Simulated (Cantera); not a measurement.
What does this Cantera script print?

```python
import numpy as np
import cantera as ct

gas = ct.Solution("gri30.yaml")
gas.TPX = 1523, 200000, {'CH4': 1, 'O2': 4.44, 'N2': 16.7}
reactor = ct.IdealGasConstPressureReactor(gas, energy="on", clone=False)
net = ct.ReactorNet([reactor])
net.rtol, net.atol = 1e-08, 1e-16
show = ['CH4', 'O2', 'H2O2', 'CH2', 'CH2O']
times = np.geomspace(2e-06, 0.1, 15)

steps = ct.SolutionArray(gas, extra=["t"])
rows = []
print(f"{'t/s':>10s}{'T/K':>9s}{'P/Pa':>11s}" + "".join(f"{s:>11s}" for s in show))
for t in times:
    while net.time < t:
        t_next = net.step()
        steps.append(gas.state, t=t_next)
    rows.append([np.interp(t, steps.t, y) for y in (steps.T, steps.P, *steps(*show).X.T)])
    print(f"{t:10.3e}{rows[-1][0]:9.1f}{rows[-1][1]:11.4g}" + "".join(f"{x:11.3e}" for x in rows[-1][2:]))
rate = np.gradient(steps.T, steps.t)
print("integrator steps:", len(steps.t))
if steps.T.max() > steps.T[0] + 200:
    print(f"time of steepest temperature rise: {steps.t[rate.argmax()]:.4e} s")
gas.TPX = 1523, 200000, {'CH4': 1, 'O2': 4.44, 'N2': 16.7}
gas.equilibrate("HP")
print(f"equilibrium (HP): T = {gas.T:.1f} K  " + "  ".join(f"{s} {gas[s].X[0]:.3e}" for s in show))
```

Result:

```
       t/s      T/K       P/Pa        CH4         O2       H2O2        CH2       CH2O
 2.000e-06   1523.0      2e+05  4.517e-02  2.005e-01  1.067e-09  3.917e-14  4.715e-09
 4.332e-06   1523.0      2e+05  4.517e-02  2.005e-01  3.932e-09  1.266e-13  2.480e-08
 9.382e-06   1523.0      2e+05  4.516e-02  2.005e-01  1.208e-08  4.816e-13  1.290e-07
 2.032e-05   1523.0      2e+05  4.516e-02  2.005e-01  3.047e-08  2.390e-12  6.954e-07
 4.401e-05   1523.0      2e+05  4.515e-02  2.005e-01  6.597e-08  1.707e-11  4.177e-06
 9.533e-05   1523.0      2e+05  4.508e-02  2.005e-01  1.228e-07  2.067e-10  3.055e-05
 2.065e-04   1525.0      2e+05  4.447e-02  2.001e-01  3.542e-07  3.902e-09  2.700e-04
 4.472e-04   2175.0      2e+05  1.103e-17  1.077e-01  2.894e-07  6.169e-16  2.226e-11
 9.686e-04   2401.8      2e+05  1.219e-19  1.082e-01  2.253e-07  4.944e-19  1.078e-12
 2.098e-03   2400.9      2e+05  1.011e-19  1.079e-01  2.248e-07  4.894e-19  1.065e-12
 4.544e-03   2398.9      2e+05  9.879e-20  1.074e-01  2.233e-07  4.723e-19  1.048e-12
 9.842e-03   2395.0      2e+05  9.449e-20  1.063e-01  2.204e-07  4.410e-19  1.015e-12
 2.132e-02   2388.9      2e+05  8.802e-20  1.047e-01  2.159e-07  3.948e-19  9.663e-13
 4.617e-02   2382.8      2e+05  8.176e-20  1.031e-01  2.114e-07  3.517e-19  9.186e-13
 1.000e-01   2380.1      2e+05  7.917e-20  1.024e-01  2.094e-07  3.342e-19  8.987e-13
integrator steps: 1728
time of steepest temperature rise: 4.2391e-04 s
equilibrium (HP): T = 2379.8 K  CH4 1.199e-19  O2 1.023e-01  H2O2 2.093e-07  CH2 5.857e-19  CH2O 8.969e-13
```

Cantera simulation using GRI-Mech 3.0 (53 species, 325 reactions); the numbers are that mechanism's predictions, not measurements.
